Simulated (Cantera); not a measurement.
Cantera run:

```python
import numpy as np
import cantera as ct

gas_names = """
    NH3 NF3 H
""".split()
cond_names = """
    BaF2(a) BaF2(b,c) BaF2(L) Ba(cr) Ba(L)
""".split()


# ... load() reads the species with a 1 bar reference pressure and builds the phases ...
species = {s.name: s for s in load("nasa_gas.yaml", gas_names) + load("nasa_condensed.yaml", cond_names)}
# Each term lists the table entries of one substance; the one whose range holds T is used.
reactions = {
    '3 BaF2 + 2 NH3(g) = 2 NF3(g) + 6 H(g) + 3 Ba':
        [(-3, ['BaF2(a)', 'BaF2(b,c)', 'BaF2(L)']), (-2, ['NH3']), (2, ['NF3']), (6, ['H']), (3, ['Ba(cr)', 'Ba(L)'])],
}


def pick(names, T):
    return next(species[n] for n in names if species[n].thermo.min_temp <= T <= species[n].thermo.max_temp)


results = []
for label, terms in reactions.items():
    print(label)
    print("     T/K   dH/kJ  dS/(J/K)   dG/kJ   log10 K")
    for T in [300, 998, 1073, 1148, 1223, 1298, 1373, 1448]:
        used = [(nu, pick(names, T)) for nu, names in terms]
        dH = sum(nu * s.thermo.h(T) for nu, s in used) / 1e6
        dS = sum(nu * s.thermo.s(T) for nu, s in used) / 1e3
        dG = dH - T * dS / 1e3
        logK = -dG * 1e6 / (ct.gas_constant * T * np.log(10))
        results.append((label, T, dH, dS, dG, logK, [s.name for _, s in used]))
        print(f"{T:8g} {dH:8.1f} {dS:8.1f} {dG:8.1f} {logK:8.2f}")
```

Result:

```
3 BaF2 + 2 NH3(g) = 2 NF3(g) + 6 H(g) + 3 Ba
     T/K   dH/kJ  dS/(J/K)   dG/kJ   log10 K
     300   4762.1    722.7   4545.3  -791.39
     998   4783.2    760.1   4024.6  -210.64
    1073   4806.2    783.2   3965.8  -193.06
    1148   4802.3    779.6   3907.2  -177.78
    1223   4795.8    774.2   3848.9  -164.39
    1298   4787.9    767.9   3791.1  -152.56
    1373   4779.9    762.0   3733.8  -142.04
    1448   4773.7    757.6   3676.8  -132.63
```

Standard-state values (1 bar) from the NASA 1993 polynomials, evaluated with Cantera. Condensed species are held in their standard states even where they would react or evaporate.
